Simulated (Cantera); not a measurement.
Input (Python, Cantera):

```python
import numpy as np
import cantera as ct

gas = ct.Solution("gri30.yaml")
gas.TPX = 425, 240000, {'C2H4': 1, 'O2': 2.31, 'N2': 7.85}
flame = ct.FreeFlame(gas, width=0.022)
flame.set_refine_criteria(ratio=3, slope=0.08, curve=0.16)
flame.transport_model = "mixture-averaged"
flame.solve(loglevel=0, auto=True)
z, T = flame.grid, flame.T
thick = (T[-1] - T[0]) / np.gradient(T, z).max()
show = ['C2H4', 'O2', 'NO2', 'CH2O', 'HO2', 'H2']
print(f"laminar burning velocity  {flame.velocity[0] * 100:.3f} cm/s")
print(f"burnt temperature         {T[-1]:.1f} K")
print(f"thermal thickness         {thick * 1e3:.4f} mm")
print(f"grid points               {len(z)}")
z0 = z[flame.heat_release_rate.argmax()]
print(f"{'z/mm':>9s}{'T/K':>9s}{'u/(m/s)':>9s}" + "".join(f"{s:>11s}" for s in show))
rows = []
for k in (-3, -2, -1.5, -1, -0.5, -0.25, 0, 0.25, 0.5, 1, 2, 4, 8):
    zz = z0 + k * thick
    rows.append([k * thick, np.interp(zz, z, T), np.interp(zz, z, flame.velocity),
                 *(np.interp(zz, z, flame.X[gas.species_index(s)]) for s in show)])
    print(f"{rows[-1][0] * 1e3:9.3f}{rows[-1][1]:9.1f}{rows[-1][2]:9.3f}" + "".join(f"{x:11.3e}" for x in rows[-1][3:]))
```

Result:

```
laminar burning velocity  154.168 cm/s
burnt temperature         2496.4 K
thermal thickness         0.0920 mm
grid points               153
     z/mm      T/K  u/(m/s)       C2H4         O2        NO2       CH2O        HO2         H2
   -0.276    425.0    1.542  8.957e-02  2.069e-01  9.866e-12  1.174e-08  3.708e-08  4.376e-04
   -0.184    425.3    1.545  8.947e-02  2.066e-01  2.410e-10  3.168e-07  6.920e-07  1.603e-03
   -0.138    426.5    1.552  8.929e-02  2.062e-01  1.612e-09  2.232e-06  3.977e-06  3.454e-03
   -0.092    442.4    1.619  8.856e-02  2.041e-01  2.440e-08  3.834e-05  4.648e-05  8.412e-03
   -0.046    724.8    2.708  7.761e-02  1.803e-01  3.206e-07  1.194e-03  7.979e-04  2.057e-02
   -0.023   1193.8    4.565  5.235e-02  1.371e-01  1.689e-07  2.516e-03  1.119e-03  2.853e-02
    0.000   1662.7    6.515  2.087e-02  8.626e-02  4.291e-08  1.402e-03  5.303e-04  3.471e-02
    0.023   1974.8    7.849  4.005e-03  4.843e-02  1.052e-08  4.485e-04  1.077e-04  3.531e-02
    0.046   2132.6    8.505  3.701e-04  2.656e-02  6.018e-09  1.513e-04  2.367e-05  3.246e-02
    0.092   2218.0    8.806  8.809e-07  1.078e-02  7.880e-09  6.068e-06  5.544e-06  2.905e-02
    0.184   2267.4    8.939  1.453e-11  5.778e-03  8.706e-09  6.692e-09  3.182e-06  2.985e-02
    0.368   2321.9    9.112  1.036e-16  4.138e-03  9.243e-09  2.346e-09  2.252e-06  3.005e-02
    0.736   2382.1    9.310  3.189e-21  2.763e-03  1.025e-08  2.328e-09  1.465e-06  2.927e-02
```

Computed with Cantera and GRI-Mech 3.0 (53 species, 325 reactions). GRI-Mech 3.0 was tuned for natural gas; its chemistry of ethylene as a main component is partial and can be far from experiment. Burning velocities carry a grid error of a few per cent, more on coarse grids.
